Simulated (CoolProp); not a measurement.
The fluid at 293.15 K and 0.127 MPa flows at 0.88 m/s in a round tube of 10 mm bore and 0.25 µm roughness, fully developed (64/Re and Nu = 3.66 if laminar; Colebrook and Gnielinski if turbulent). The same conditions are run with several fluids, on thermodynamics alone (safety and materials aside).

Computed with CoolProp (reference Helmholtz-energy equation of state of each fluid (methane: Setzmann 1991; R125: Lemmon 2005; R1234ze(E): Thol 2016; CH2F2 (R32): Tillner-Roth 1997)).

| fluid | Reynolds number | Darcy friction factor | pressure drop (Pa/m) | heat-transfer coefficient (W/(m² K)) | mass flow (kg/h) |
|---|---|---|---|---|---|
| methane | 668 | (withheld) | 3.11 | (withheld) | (withheld) |
| R125 | 4410 | (withheld) | 9.59 | 19.9 | 1.59 |
| R1234ze(E) | 4450 | 0.0387 | 9.20 | (withheld) | 1.53 |
| CH2F2 (R32) | 1850 | 0.0347 | 3.70 | (withheld) | (withheld) |

Q: Some entries are withheld; supply them.

A: 
- methane, Darcy friction factor: 0.0958
- methane, heat-transfer coefficient (W/(m² K)): 12.2
- methane, mass flow (kg/h): 0.208
- R125, Darcy friction factor: 0.0388
- R1234ze(E), heat-transfer coefficient (W/(m² K)): 20.4
- CH2F2 (R32), heat-transfer coefficient (W/(m² K)): 4.86
- CH2F2 (R32), mass flow (kg/h): 0.686

Transport values come from each fluid's own correlations; those of R1234ze(E), CH2F2 (R32) are estimates that may be off by 10 % or more.
